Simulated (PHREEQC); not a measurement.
0.035 mol of Pyrite (FeS2) reacts with 1 kg of water holding 13 mmol/kgw HCl and 0.31 mmol/kgw KCl at 25 °C by the database's rate law, with log area 1.3 (m² per mol), exponents 0.67, 0.5 (O2) and -0.11 (H+). Oxygen is held at 0.21 atm. No CO2 enters from the air. The run lets Hematite, Sylvite, Jarosite-K precipitate or redissolve, and no other solid.

Model: ion-association model, phreeqc.dat, run in PHREEQC.

| time (s) | pH | dissolved Fe (mol/kgw) | dissolved S (mol/kgw) | Hematite (mol) |
|---|---|---|---|---|
| 10000 | 1.93 | 6.38e-8 | 2.38e-6 | 5.62e-7 |
| 15800 | 1.93 | 6.39e-8 | 3.75e-6 | 9.06e-7 |
| 25100 | 1.93 | 6.41e-8 | 5.96e-6 | 1.46e-6 |
| 39800 | 1.93 | 6.44e-8 | 9.45e-6 | 2.33e-6 |
| 63100 | 1.93 | 6.50e-8 | 1.50e-5 | 3.71e-6 |
| 100000 | 1.93 | 6.58e-8 | 2.37e-5 | 5.90e-6 |
| 158000 | 1.93 | 6.71e-8 | 3.75e-5 | 9.34e-6 |
| 398000 | 1.93 | 7.27e-8 | 9.44e-5 | 2.36e-5 |
| 631000 | 1.92 | 7.83e-8 | 0.000150 | 3.74e-5 |
| 1000000 | 1.92 | 8.73e-8 | 0.000237 | 5.92e-5 |
| 1580000 | 1.91 | 1.02e-7 | 0.000374 | 9.34e-5 |
| 2510000 | 1.90 | 1.28e-7 | 0.000592 | 0.000148 |
| 3980000 | 1.89 | 1.74e-7 | 0.000935 | 0.000234 |
| 6310000 | 1.86 | 2.59e-7 | 0.00147 | 0.000368 |
| 1.00e7 | 1.83 | 4.27e-7 | 0.00232 | 0.000579 |

Hematite from the start (pH 1.93).

Species that the database lacks are ignored.
